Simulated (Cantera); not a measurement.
Cantera run:

```python
import numpy as np
import cantera as ct

gas_names = [...]  # 110 gases of nasa_gas.yaml made of C, F, H
cond_names = """
    C(gr) C6H6(L) C7H8(L) C8H18(L),n-octa
""".split()


# ... load() reads the species with a 1 bar reference pressure and builds the phases ...
atoms = {
    'C2F6': {'C': 2, 'F': 6},
    'H2': {'H': 2},
}
top_T = {'C(gr)': 4500}  # K; cautious upper limits of use, not melting points


# ... equilibrate(T, P, feed) seeds the gas with the atoms and calls Mixture.equilibrate('TP', solver="vcs", rtol=1e-11, max_steps=5000) ...
results = []
feed = {'C2F6': 1, 'H2': 0.25}  # mol
P = 13332.2  # Pa
for T in [3000, 3250, 3500, 3750, 4000, 4250, 4500, 4750, 5000]:
    mix = equilibrate(T, P, feed)
    results.append((T, P, feed, dict(zip(mix.species_names, mix.species_moles))))
    x = sorted(zip(gas.X, gas.species_names), reverse=True)
    print(f"T = {T:g} K  P = {P:g} Pa  gas = {mix.phase_moles(0):.4g} mol")
    print("   x: " + "  ".join(f"{s} {v:.3e}" for v, s in x if v > 0.0001))
    print("   condensed (mol): " + ("  ".join(f"{mix.phase(i).name} {mix.phase_moles(i):.4g}"
          for i in range(1, mix.n_phases) if mix.phase_moles(i) > 1e-12) or "none"))
```

Output:

```
T = 3000 K  P = 13332.2 Pa  gas = 4.747 mol
   x: F 5.648e-01  CF2 2.572e-01  HF 1.051e-01  CF 6.534e-02  CF3 2.897e-03  C3 2.340e-03  CF4 1.318e-03  C 3.802e-04  C2 2.377e-04  H 2.154e-04  C2F2 1.443e-04
   condensed (mol): C(gr) 0.4089
T = 3250 K  P = 13332.2 Pa  gas = 5.59 mol
   x: F 6.470e-01  CF 1.204e-01  CF2 1.079e-01  HF 8.841e-02  C3 2.717e-02  C 3.409e-03  C2 2.900e-03  C5 1.000e-03  H 9.937e-04  CF3 4.532e-04  C4 1.781e-04  C2F2 1.166e-04
   condensed (mol): C(gr) 0.1803
T = 3500 K  P = 13332.2 Pa  gas = 6.276 mol
   x: F 7.067e-01  CF 1.164e-01  HF 7.578e-02  C3 4.550e-02  CF2 2.850e-02  C 1.319e-02  C2 8.609e-03  H 3.780e-03  C5 1.068e-03  C4 3.134e-04
   condensed (mol): none
T = 3750 K  P = 13332.2 Pa  gas = 6.674 mol
   x: F 7.307e-01  CF 9.147e-02  HF 6.277e-02  C3 4.316e-02  C 3.611e-02  C2 1.586e-02  H 1.192e-02  CF2 6.971e-03  C5 4.939e-04  C4 2.645e-04  C2H 1.704e-04
   condensed (mol): none
T = 4000 K  P = 13332.2 Pa  gas = 7.113 mol
   x: F 7.322e-01  C 7.854e-02  CF 6.483e-02  HF 4.293e-02  C3 3.010e-02  H 2.706e-02  C2 2.197e-02  CF2 1.732e-03  C2H 2.016e-04  C4 1.509e-04  C5 1.496e-04
   condensed (mol): none
T = 4250 K  P = 13332.2 Pa  gas = 7.623 mol
   x: F 7.226e-01  C 1.347e-01  H 4.239e-02  CF 4.064e-02  HF 2.295e-02  C2 2.184e-02  C3 1.410e-02  CF2 4.243e-04  C2H 1.325e-04
   condensed (mol): none
T = 4500 K  P = 13332.2 Pa  gas = 8.039 mol
   x: F 7.130e-01  C 1.826e-01  H 5.139e-02  CF 2.245e-02  C2 1.530e-02  HF 1.066e-02  C3 4.252e-03  CF2 1.016e-04
   condensed (mol): none
T = 4750 K  P = 13332.2 Pa  gas = 8.276 mol
   x: F 7.084e-01  C 2.099e-01  H 5.544e-02  CF 1.160e-02  C2 8.526e-03  HF 4.898e-03  C3 9.756e-04
   condensed (mol): none
T = 5000 K  P = 13332.2 Pa  gas = 8.389 mol
   x: F 7.068e-01  C 2.228e-01  H 5.721e-02  CF 6.008e-03  C2 4.411e-03  HF 2.349e-03  C3 2.129e-04  Electron 1.088e-04
   condensed (mol): none
```

Equilibrium computed with Cantera from the NASA thermochemical tables; the gas is ideal and each condensed phase is pure. The feed counts by its element totals alone. Gases not in the tables: C2F6 and larger saturated fluorocarbons.
